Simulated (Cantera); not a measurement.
Charge: 1 mol SiC, 0.2 mol CO₂, 2 mol N₂, equilibrated at 1800 K and 0.00133 bar.

Method: chemical equilibrium by Gibbs-energy minimisation in Cantera with the NASA 1993 tables (ideal gas, pure condensed phases). Candidate condensed phases: C, Si, SiC, SiO₂, Si₂N₂O, Si₃N₄; 34 gas species. Equilibrium is a limit: real reactors are often held back by kinetics, nucleation or transport.

Base state: N₂ 0.833, CO 0.125, SiO 0.0414, Si 0.000443 (mole fractions); condensed: SiC(s).

Task: What changes in the equilibrium state with this change: temperature from 1800 K to 1498.15 K?

Result: 
```
species           before    after
--------------  --------  -------
N₂                 0.833    0.852
CO                 0.125    0.146
SiO               0.0414  0.00150
Si              0.000443  1.26e-7
SiC(s), mol        0.899    0.868
Si₂N₂O(s), mol         0   0.0644
```
N₂ is the only nitrogen source here; it is nearly inert below about 1500 K, so the nitride shown seldom forms there in practice. Mutual solubility and eutectic melting of coexisting phases are not modelled.
